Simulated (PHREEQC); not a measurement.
Part of a PHREEQC output (ion-association model, wateq4f.dat) (species under 1e-09 mol/kgw left out):

```
Initial solution 1.

-----------------------------Solution composition------------------------------

	Elements           Molality       Moles

	Na                1.500e-03   1.500e-03
	Ni                1.200e-01   1.200e-01
	S(6)              1.208e-01   1.208e-01

----------------------------Description of solution----------------------------

                                       pH  =   4.419      Charge balance
                                       pe  =   4.000
                        Activity of water  =   0.997
                 Ionic strength (mol/kgw)  =   2.540e-01
                       Mass of water (kg)  =   1.000e+00
                 Total alkalinity (eq/kg)  =  -1.280e-04
                       Temperature (°C)  =  20.00
                  Electrical balance (eq)  =  -2.627e-10
 Percent error, 100*(Cat-|An|)/(Cat+|An|)  =  -0.00
                               Iterations  =   9
                                  Total H  = 1.110126e+02
                                  Total O  = 5.598947e+01

----------------------------Distribution of species----------------------------

                                               Log       Log       Log    mole V
   Species          Molality    Activity  Molality  Activity     Gamma  cm³/mol

   H+              4.825e-05   3.810e-05    -4.317    -4.419    -0.103      0.00
   H2O             5.551e+01   9.969e-01     1.744    -0.001     0.000     18.05
Na            1.500e-03
   Na+             1.385e-03   1.016e-03    -2.859    -2.993    -0.134     (0)
   NaSO4-          1.151e-04   8.443e-05    -3.939    -4.073    -0.135     (0)
Ni            1.200e-01
   Ni+2            6.298e-02   1.886e-02    -1.201    -1.725    -0.524     (0)
   NiSO4           5.683e-02   6.025e-02    -1.245    -1.220     0.025     (0)
   Ni(SO4)2-2      1.933e-04   5.788e-05    -3.714    -4.237    -0.524     (0)
   NiOH+           6.438e-08   4.762e-08    -7.191    -7.322    -0.131     (0)
S(6)          1.208e-01
   SO4-2           6.340e-02   1.712e-02    -1.198    -1.766    -0.569     (0)
   NiSO4           5.683e-02   6.025e-02    -1.245    -1.220     0.025     (0)
   Ni(SO4)2-2      1.933e-04   5.788e-05    -3.714    -4.237    -0.524     (0)
   NaSO4-          1.151e-04   8.443e-05    -3.939    -4.073    -0.135     (0)
   HSO4-           7.982e-05   5.700e-05    -4.098    -4.244    -0.146     (0)

------------------------------Saturation indices-------------------------------

  Phase               SI** log IAP   log K(293 K,   1 atm)

  Bunsenite        -5.64      7.11   12.75  NiO
  H2(g)           -16.84    -19.97   -3.13  H2
  H2O(g)           -1.64     -0.00    1.64  H2O
  Mirabilite       -6.41     -7.77   -1.35  Na2SO4:10H2O
  Morenosite       -1.10     -3.50   -2.40  NiSO4:7H2O
  Ni(OH)2          -3.31      7.11   10.42  Ni(OH)2
  Ni4(OH)6SO4     -14.16     17.84   32.00  Ni4(OH)6SO4
  O2(g)           -51.24    -54.09   -2.85  O2
  Retgersite       -1.45     -3.50   -2.05  NiSO4:6H2O
  Thenardite       -7.58     -7.75   -0.17  Na2SO4

**For a gas, SI = log10(fugacity). Fugacity = pressure * phi / 1 atm.
  For ideal gases, phi = 1.
```

### Question
What share of the S does its main species hold, and what mean charge does dissolved S carry?

### Answer
SO4-2 holds 52 % of the S; over all its species the charge per S is -1.05.

This is a speciation only: nothing precipitates in the calculation. Rows of some solids may be left out of the saturation table. The pe isn't typed and stays at its default of 4, so the indices of metals, sulfur and redox gases mean little.
